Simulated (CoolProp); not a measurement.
A simple Rankine cycle with CF3OCH3 (HFE-143m): condensing at 318.15 K, boiler at 2.72 MPa, turbine inlet 368.1 K, turbine efficiency 0.75, pump efficiency 0.6, no recuperator. Each further row changes one setting.

Values from CoolProp's reference Helmholtz-energy equation of state, Akasaka 2012.

```csv
case,thermal efficiency (%),net work (kJ/kg),heat in (kJ/kg),turbine exit temperature (K),volume ratio over the turbine
as stated,6.8,12.1,179,324.6,3.31
turbine inlet 388.1 K,7.1,[?],211,350.1,[?]
condensing temperature 310.15 K,[?],15.2,[?],[?],4.14
boiler pressure 1.9 MPa,5.0,9.96,200,344.9,[?]
turbine efficiency 0.65,5.7,[?],179,326.2,3.35
```

What belongs in the gaps?


- turbine inlet 388.1 K, net work (kJ/kg): 15.0
- turbine inlet 388.1 K, volume ratio over the turbine: 3.04
- condensing temperature 310.15 K, thermal efficiency (%): 8.0
- condensing temperature 310.15 K, heat in (kJ/kg): 191
- condensing temperature 310.15 K, turbine exit temperature (K): 317.7
- boiler pressure 1.9 MPa, volume ratio over the turbine: 2.03
- turbine efficiency 0.65, net work (kJ/kg): 10.1
